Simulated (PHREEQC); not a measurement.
Consider water at 25 °C with 0.076 mol HF, 0.0046 mol NaF, 0.00013 mol H4SiO4 and 0.072 mol H3PO4 per kg of water. It is in equilibrium with CO2 at log p = -3.4 (atm). Otherwise closed; pH follows from the charge balance.

Equilibrium calculation in PHREEQC: ion-association model, wateq4f.dat.

### Question
The ionic strength comes out as 0.0253 mol/kgw. What activity coefficients do H2PO4-, Na+, H+, SiF6-2, HF2- get?

### Answer
H2PO4- 0.86, Na+ 0.86, H+ 0.88, SiF6-2 0.55, HF2- 0.85.

Precipitation was switched off in this run. Species that the database lacks are ignored. wateq4f.dat counts part of the HF as a dimer, H2F2, which phreeqc.dat doesn't know; its constant is uncertain. H3PO4, which wateq4f.dat lacks, is added to it with the constant of phreeqc.dat. SiF6-2 is the database's only silicon fluoride.
